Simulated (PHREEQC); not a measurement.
PHREEQC input (ion-association model, wateq4f.dat):

```
SOLUTION 1
  temp 25
  units mol/kgw
  pH 7 charge
  N(-3) 0.0029
  Cl 0.0026
  K 0.0026
END
```

Output (species under 1e-08 mol/kgw left out):

```
Initial solution 1.

-----------------------------Solution composition------------------------------

	Elements           Molality       Moles

	Cl                2.600e-03   2.600e-03
	K                 2.600e-03   2.600e-03
	N(-3)             2.900e-03   2.900e-03

----------------------------Description of solution----------------------------

                                       pH  =  10.335      Charge balance
                                       pe  =   4.000
                        Activity of water  =   1.000
                 Ionic strength (mol/kgw)  =   2.830e-03
                       Mass of water (kg)  =   1.000e+00
                 Total alkalinity (eq/kg)  =   2.900e-03
                       Temperature (°C)  =  25.00
                  Electrical balance (eq)  =  -2.548e-18
 Percent error, 100*(Cat-|An|)/(Cat+|An|)  =  -0.00
                               Iterations  =   7
                                  Total H  = 1.110216e+02
                                  Total O  = 5.550645e+01

----------------------------Distribution of species----------------------------

                                               Log       Log       Log    mole V
   Species          Molality    Activity  Molality  Activity     Gamma  cm³/mol

   OH-             2.296e-04   2.165e-04    -3.639    -3.665    -0.026     (0)
   H2O             5.551e+01   9.999e-01     1.744    -0.000     0.000     18.07
Cl            2.600e-03
   Cl-             2.600e-03   2.452e-03    -2.585    -2.611    -0.026     (0)
K             2.600e-03
   K+              2.600e-03   2.452e-03    -2.585    -2.611    -0.026     (0)
N(-3)         2.900e-03
   NH3             2.670e-03   2.670e-03    -2.573    -2.573     0.000     (0)
   NH4+            2.296e-04   2.166e-04    -3.639    -3.664    -0.025     (0)

------------------------------Saturation indices-------------------------------

  Phase               SI** log IAP   log K(298 K,   1 atm)

  H2(g)           -28.67    -31.82   -3.15  H2
  H2O(g)           -1.51     -0.00    1.51  H2O
  NH3(g)           -4.34     -2.57    1.77  NH3
  O2(g)           -25.85    -28.74   -2.89  O2

**For a gas, SI = log10(fugacity). Fugacity = pressure * phi / 1 atm.
  For ideal gases, phi = 1.
```

This is a speciation only: nothing precipitates in the calculation. Rows of some solids may be left out of the saturation table. The pe isn't typed and stays at its default of 4, so the indices of metals, sulfur and redox gases mean little.
